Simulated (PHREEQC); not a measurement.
Buffer

Consider water at 25 °C with 0.013 mol NaHCO3, 0.00038 mol K2HPO4 and 0.008 mol NaCl per kg of water. Closed to the air; pH follows from the charge balance.

All values are PHREEQC results (ion-association model, phreeqc.dat), not measurements.

```json
{
  "pH": "8.20",
  "ionic_strength": "0.0221 mol/kgw",
  "specific_conductance": "2100 µS/cm",
  "total_alkalinity": "13.4 meq/kg"
}
```

| species | molality | activity | log γ |
|---|---|---|---|
| Na+ | 0.0209 | 0.0181 | -0.061 |
| HCO3- | 0.0126 | 0.0109 | -0.060 |
| Cl- | 0.00800 | 0.00690 | -0.064 |
| K+ | 0.000760 | 0.000655 | -0.064 |
| HPO4-2 | 0.000349 | 0.000199 | -0.244 |
| CO2 | 0.000153 | 0.000154 | 0.002 |
| CO3-2 | 0.000142 | 8.20e-5 | -0.240 |
| NaHCO3 | 0.000111 | 0.000111 | 0.002 |
| NaCO3- | 3.19e-5 | 2.76e-5 | -0.063 |
| H2PO4- | 2.30e-5 | 2.00e-5 | -0.060 |
| NaHPO4- | 8.06e-6 | 7.02e-6 | -0.060 |
| OH- | 1.88e-6 | 1.62e-6 | -0.065 |
| KHPO4- | 2.92e-7 | 2.54e-7 | -0.060 |
| PO4-3 | 5.33e-8 | 1.43e-8 | -0.571 |

Precipitation was switched off in this run.
